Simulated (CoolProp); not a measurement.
Vapour pressure (MPa) of CF3OCH3 (HFE-143m): the reference equation beside estimates from Tc = 104.8 °C, pc = 3.645 MPa, ω = 0.289. Clausius-Clapeyron is anchored at -22.55 °C with a constant enthalpy of vaporisation of 21.37 kJ/mol.

Values from CoolProp's reference Helmholtz-energy equation of state, Akasaka 2012.

```json
[
 {"T (°C)": "-22.55", "reference": "0.1060", "Clausius-Clapeyron": "0.1060", "van der Waals": "0.5511", "Redlich-Kwong": "0.1984", "Soave-Redlich-Kwong": "0.1057", "Peng-Robinson": "0.1062"},
 {"T (°C)": "-17.15", "reference": "0.1331", "Clausius-Clapeyron": "0.1316", "van der Waals": "___", "Redlich-Kwong": "0.2401", "Soave-Redlich-Kwong": "0.1330", "Peng-Robinson": "0.1332"},
 {"T (°C)": "-11.85", "reference": "0.1648", "Clausius-Clapeyron": "0.1613", "van der Waals": "0.6859", "Redlich-Kwong": "0.2870", "Soave-Redlich-Kwong": "0.1650", "Peng-Robinson": "0.1647"},
 {"T (°C)": "-6.45", "reference": "0.2028", "Clausius-Clapeyron": "0.1968", "van der Waals": "___", "Redlich-Kwong": "0.3412", "Soave-Redlich-Kwong": "0.2034", "Peng-Robinson": "0.2026"},
 {"T (°C)": "-1.05", "reference": "0.2472", "Clausius-Clapeyron": "___", "van der Waals": "0.8423", "Redlich-Kwong": "0.4025", "Soave-Redlich-Kwong": "0.2484", "Peng-Robinson": "0.2469"},
 {"T (°C)": "4.25", "reference": "0.2977", "Clausius-Clapeyron": "0.2855", "van der Waals": "0.9268", "Redlich-Kwong": "___", "Soave-Redlich-Kwong": "0.2996", "Peng-Robinson": "0.2972"},
 {"T (°C)": "9.65", "reference": "0.3569", "Clausius-Clapeyron": "0.3408", "van der Waals": "1.018", "Redlich-Kwong": "0.5464", "Soave-Redlich-Kwong": "0.3597", "Peng-Robinson": "0.3564"},
 {"T (°C)": "14.95", "reference": "0.4233", "Clausius-Clapeyron": "0.4028", "van der Waals": "1.114", "Redlich-Kwong": "0.6296", "Soave-Redlich-Kwong": "0.4273", "Peng-Robinson": "0.4227"},
 {"T (°C)": "20.35", "reference": "0.5001", "Clausius-Clapeyron": "0.4747", "van der Waals": "1.216", "Redlich-Kwong": "0.7232", "Soave-Redlich-Kwong": "0.5056", "Peng-Robinson": "0.4997"},
 {"T (°C)": "25.75", "reference": "0.5870", "Clausius-Clapeyron": "0.5560", "van der Waals": "1.325", "Redlich-Kwong": "0.8260", "Soave-Redlich-Kwong": "0.5943", "Peng-Robinson": "0.5869"},
 {"T (°C)": "31.05", "reference": "0.6829", "Clausius-Clapeyron": "0.6459", "van der Waals": "1.438", "Redlich-Kwong": "0.9364", "Soave-Redlich-Kwong": "0.6922", "Peng-Robinson": "0.6832"},
 {"T (°C)": "36.45", "reference": "0.7922", "Clausius-Clapeyron": "0.7485", "van der Waals": "1.558", "Redlich-Kwong": "1.059", "Soave-Redlich-Kwong": "0.8039", "Peng-Robinson": "0.7932"},
 {"T (°C)": "41.85", "reference": "0.9141", "Clausius-Clapeyron": "___", "van der Waals": "1.685", "Redlich-Kwong": "1.192", "Soave-Redlich-Kwong": "0.9285", "Peng-Robinson": "0.9160"},
 {"T (°C)": "47.15", "reference": "1.047", "Clausius-Clapeyron": "0.9878", "van der Waals": "1.815", "Redlich-Kwong": "1.333", "Soave-Redlich-Kwong": "1.064", "Peng-Robinson": "1.050"},
 {"T (°C)": "52.55", "reference": "1.196", "Clausius-Clapeyron": "___", "van der Waals": "1.955", "Redlich-Kwong": "1.488", "Soave-Redlich-Kwong": "1.217", "Peng-Robinson": "1.201"}
]
```

Complete the blanks.


- -17.15, van der Waals: 0.6167
- -6.45, van der Waals: 0.7615
- -1.05, Clausius-Clapeyron: 0.2383
- 4.25, Redlich-Kwong: 0.4698
- 41.85, Clausius-Clapeyron: 0.8630
- 52.55, Clausius-Clapeyron: 1.128

Absolute difference from the reference over all 15 rows, mean and median: Clausius-Clapeyron 4.1 and 4.8 %, van der Waals 191.5 and 163.2 %, Redlich-Kwong 51.4 and 48.7 %, Soave-Redlich-Kwong 0.9 and 0.9 %, Peng-Robinson 0.1 and 0.1 %.
